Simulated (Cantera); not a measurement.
An adiabatic, constant-volume homogeneous reactor starts with CH3OH : O2 : N2 = 1 : 0.75 : 2.82 (molar parts), equivalence ratio 2.0, at 1548 K and 1.00 atm. Integrator tolerance rtol = 1e-08.

Computed with Cantera and GRI-Mech 3.0 (53 species, 325 reactions). GRI-Mech 3.0 was tuned for natural gas; its chemistry of methanol as a main component is partial and can be far from experiment.

Task: What does this change do: pressure from 1.00 atm to 0.257 atm?

Result: 
| quantity | before | after |
|---|---|---|
| time of steepest temperature rise | 0.104 ms | 0.371 ms |
| temperature at 2.00 s | 2833 K | 2733 K |
| equilibrium temperature | 2833 K | 2733 K |
| x(CH3OH) at 2.00 s | <1e-12 (gas-phase equilibrium <1e-12) | <1e-12 (gas-phase equilibrium <1e-12) |
| x(O2) at 2.00 s | 0.000784 (gas-phase equilibrium 0.000784) | 0.00137 (gas-phase equilibrium 0.00137) |
| x(H2O2) at 2.00 s | 1.18e-7 (gas-phase equilibrium 1.18e-7) | 6.32e-8 (gas-phase equilibrium 6.32e-8) |
| x(CH2O) at 2.00 s | 1.54e-8 (gas-phase equilibrium 1.54e-8) | 3.75e-9 (gas-phase equilibrium 3.75e-9) |
| x(HCO) at 2.00 s | 6.10e-7 (gas-phase equilibrium 6.10e-7) | 2.37e-7 (gas-phase equilibrium 2.37e-7) |
| x(H2O) at 2.00 s | 0.205 (gas-phase equilibrium 0.205) | 0.198 (gas-phase equilibrium 0.198) |

Task: What does this change do: N2 2.82 to 4.3 parts?

Result: 
| quantity | before | after |
|---|---|---|
| time of steepest temperature rise | 0.104 ms | 0.119 ms |
| temperature at 2.00 s | 2833 K | 2689 K |
| equilibrium temperature | 2833 K | 2689 K |
| x(CH3OH) at 2.00 s | <1e-12 (gas-phase equilibrium <1e-12) | <1e-12 (gas-phase equilibrium <1e-12) |
| x(O2) at 2.00 s | 0.000784 (gas-phase equilibrium 0.000784) | 0.000287 (gas-phase equilibrium 0.000287) |
| x(H2O2) at 2.00 s | 1.18e-7 (gas-phase equilibrium 1.18e-7) | 4.28e-8 (gas-phase equilibrium 4.28e-8) |
| x(CH2O) at 2.00 s | 1.54e-8 (gas-phase equilibrium 1.54e-8) | 8.77e-9 (gas-phase equilibrium 8.77e-9) |
| x(HCO) at 2.00 s | 6.10e-7 (gas-phase equilibrium 6.10e-7) | 2.91e-7 (gas-phase equilibrium 2.91e-7) |
| x(H2O) at 2.00 s | 0.205 (gas-phase equilibrium 0.205) | 0.168 (gas-phase equilibrium 0.168) |
